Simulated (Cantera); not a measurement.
Thermodynamics of chemical vapour transport, feed Fe2O3 + HCl + O2

Feed: 1 mol Fe2O3, 0.04 mol HCl, 0.76 mol O2.

Method: chemical equilibrium by Gibbs-energy minimisation in Cantera with the NASA 1993 tables (ideal gas, pure condensed phases). Candidate condensed phases: Fe, FeCl2, FeCl3, FeO, Fe(OH)2, Fe(OH)3, Fe2O3, Fe3O4, H2O; 22 gas species. Condensed phases not in the tables: FeOCl. The numbers say what is thermodynamically allowed, not how fast it happens.

Map the stable condensed phases over T = 775, 875, 975, 1075, 1175, 1275, 1375, 1475, 1575, 1675 K and P in Pa = 1000, 2200, 4600, 10000, 22000, 46000, 100000, 220000, 460000, 1000000.


```
T in K \ P in Pa
            1000    2200    4600   10000   22000   46000  100000  220000  460000 1000000
   1675        A       A       A       A       A       B       B       B       B       B
   1575        A       A       B       B       B       B       B       B       B       B
   1475        B       B       B       B       B       B       B       B       B       B
   1375        B       B       B       B       B       B       B       B       B       B
   1275        B       B       B       B       B       B       B       B       B       B
   1175        B       B       B       B       B       B       B       B       B       B
   1075        B       B       B       B       B       B       B       B       B       B
    975        B       B       B       B       B       B       B       B       B       B
    875        B       B       B       B       B       B       B       B       B       B
    775        B       B       B       B       B       B       B       B       B       B
```
A: Fe3O4; B: Fe2O3.
